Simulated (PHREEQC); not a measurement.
NaOH is added in steps, without added water, to 1 kg of water holding 0.0073 mol HF, 0.0035 mol NH4F, 0.0044 mol H2SiF6 and 0.017 mol HCl, at 75 °C. O2 is buffered at 0.21 atm. CO2 from the air is kept out. Only these solids could form: SiO2(a), Halite.

Base run: PHREEQC, ion-association model, wateq4f.dat. Each further column changes one thing. The table gives H4SiO4 (mol/kgw).

```csv
NaOH added (mol),base,diluted 2-fold with water,HF left out,H2SiF6 from 0.0044 to 0.00044 mol/kgw,no solid may form
0,0.00142,0.00129,0.00220,0.000336,0.00142
0.004625,0.00126,0.00108,0.00204,0.000287,0.00126
0.01156,0.000977,0.000697,0.00172,0.000153,0.000977
0.01619,0.000733,?,0.00144,6.85e-5,0.000733
0.02312,0.000351,0.00199,0.00108,0.000241,0.000351
0.02775,0.000377,0.00150,0.00147,0.000431,0.000377
0.03469,0.00119,0.000133,0.00273,?,0.00119
0.03931,0.00209,7.33e-5,?,1.74e-5,0.00209
0.04625,0.00359,4.25e-5,0.00387,9.36e-6,0.00359
0.05087,0.00430,3.27e-5,0.00125,7.05e-6,0.00438
0.05781,0.00143,2.40e-5,?,5.06e-6,0.00143
0.06244,0.000348,2.02e-5,0.000132,4.22e-6,0.000348
0.06938,0.000136,1.61e-5,7.96e-5,3.34e-6,0.000136
0.074,9.41e-5,1.41e-5,6.21e-5,?,9.41e-5
```

Question: Some entries are withheld; supply them.

Answer: 
- 0.01619, diluted 2-fold with water: 0.000914
- 0.03469, H2SiF6 from 0.0044 to 0.00044 mol/kgw: 3.71e-5
- 0.03931, HF left out: 0.00370
- 0.05781, HF left out: 0.000221
- 0.074, H2SiF6 from 0.0044 to 0.00044 mol/kgw: 2.91e-6

Constants without temperature data keep their 25 °C values here. SiF6-2 is the database's only silicon fluoride.
